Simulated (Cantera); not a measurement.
Feed: 1 mol Fe, 0.16 mol NH3, 67 mol CO, at 750 °C and 100 Torr.

These are equilibrium values from Cantera (NASA tables, ideal gas, pure condensed phases), not measurements of a reactor. Candidate condensed phases: C, C6H6, C7H8, C8H18, Fe, Fe(CO)5, FeO, Fe(OH)2, Fe(OH)3, Fe2O3, Fe3O4, H2O; 140 gas species. Condensed phases not in the tables: cementite and carbon dissolved in iron. The numbers say what is thermodynamically allowed, not how fast it happens.

Base state: CO 0.952, CO2 0.0431, H2 0.00359, N2 0.00124, H2O 0.000125 (mole fractions); condensed: C(graphite) + Fe(α).

What changes in the equilibrium state with this change: pressure from 100 Torr to 75.0 Torr?


```
species             before    after
----------------  --------  -------
CO                   0.952    0.962
CO2                 0.0431   0.0330
H2                 0.00359  0.00359
H2O               0.000125  9.43e-5
N2                 0.00124  0.00123
C(graphite), mol      2.79     2.16
Fe(α), mol            1.00     1.00
```

What changes in the equilibrium state with this change: temperature from 750 °C to 1602 °C?


```json
[
 {"species": "CO", "before": "0.952", "after": "0.995"},
 {"species": "H2", "before": "0.00359", "after": "0.00350"},
 {"species": "N2", "before": "0.00124", "after": "0.00118"},
 {"species": "CO2", "before": "0.0431", "after": "1.12e-5"},
 {"species": "Fe", "before": "<1e-9", "after": "0.000609"},
 {"species": "H", "before": "<1e-9", "after": "0.000106"},
 {"species": "H2O", "before": "0.000125", "after": "1.62e-7"},
 {"species": "HCN", "before": "1.57e-8", "after": "1.02e-5"},
 {"species": "C(graphite), mol", "before": "2.79", "after": "0"},
 {"species": "Fe(α), mol", "before": "1.00", "after": "0"},
 {"species": "Fe(l), mol", "before": "0", "after": "0.959"}
]
```
